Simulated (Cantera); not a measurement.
A closed system holds: 1 mol TiN, 0.26 mol O₂, 3 mol N₂, equilibrated at 7.50 Torr.

These are equilibrium values from Cantera (NASA tables, ideal gas, pure condensed phases), not measurements of a reactor. Candidate condensed phases: Ti, TiN, TiO, TiO₂, Ti₂O₃, Ti₃O₅, Ti₄O₇; 12 gas species. Mutual solubility and eutectic melting of coexisting phases are not modelled. TiN: taken at fixed stoichiometry. Rates play no part. All values below are at 1402 °C.

Base state: N₂ 1.00 (mole fractions); condensed: TiN(s) + Ti₂O₃(s).

What changes in the equilibrium state with this change: pressure from 7.50 Torr to 75.0 Torr?


| species | before | after |
|---|---|---|
| N₂ | 1.00 | 1.00 |
| TiN(s), mol | 0.653 | 0.688 |
| Ti₂O₃(s), mol | 0.173 | 0 |
| Ti₃O₅(s), mol | 0 | 0.104 |
